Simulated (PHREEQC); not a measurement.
Predominance of As at 25 °C: total As 0.0003 mol/kgw, in an inert sodium salt; pH is set by adding NaOH or an inert acid, and the ionic strength runs from 0.011 to 0.15 mol/kgw over the map. No CO2 enters from the air. The second axis is pe, inside the stability field of water, with full redox equilibrium. Only these solids could form: Arsenolite, As_native.  Each point names the form that holds most of the As.

Equilibrium calculation in PHREEQC: ion-association model, wateq4f.dat.

Which form predominates at each of these points? (1) pH 5, pe 11 (Eh 0.65 V); (2) pH 1, pe 17 (Eh 1.01 V); (3) pH 13, pe 5 (Eh 0.30 V); (4) pH 9, pe 5 (Eh 0.30 V); (5) pH 7, pe -2.5 (Eh -0.15 V).

(1) H2AsO4-; (2) H3AsO4 (aq); (3) AsO4-3; (4) HAsO4-2; (5) H3AsO3 (aq).

Phases and species missing from the database can't appear, and slow reactions may keep a real system off this map.
